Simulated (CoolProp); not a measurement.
The fluid at 293.15 K and 0.993 MPa flows at 0.14 m/s in a round tube of 100 mm bore and 0.25 µm roughness, fully developed (64/Re and Nu = 3.66 if laminar; Colebrook and Gnielinski if turbulent). The same conditions are run with several fluids, on thermodynamics alone (safety and materials aside).

Values from CoolProp's reference Helmholtz-energy equation of state of each fluid (methanol: de Reuck 1993; m-xylene: Zhou 2012; R236FA: Pan 2012; R152A: Outcalt 1996; R1234ze(E): Thol 2016).

| fluid | Reynolds number | Darcy friction factor | pressure drop (Pa/m) | heat-transfer coefficient (W/(m² K)) | mass flow (kg/h) |
|---|---|---|---|---|---|
| methanol | 18800 | 0.0263 | 2.04 | 286 | 3130 |
| m-xylene | 19500 | 0.0261 | 2.21 | 199 | 3420 |
| R236FA | 62500 | 0.0199 | 2.69 | 260 | 5460 |
| R152A | 74200 | 0.0192 | 1.72 | 324 | 3620 |
| R1234ze(E) | 81900 | 0.0188 | 2.17 | 286 | 4680 |

Transport values come from each fluid's own correlations; those of R236FA, R152A, R1234ze(E) are estimates that may be off by 10 % or more.
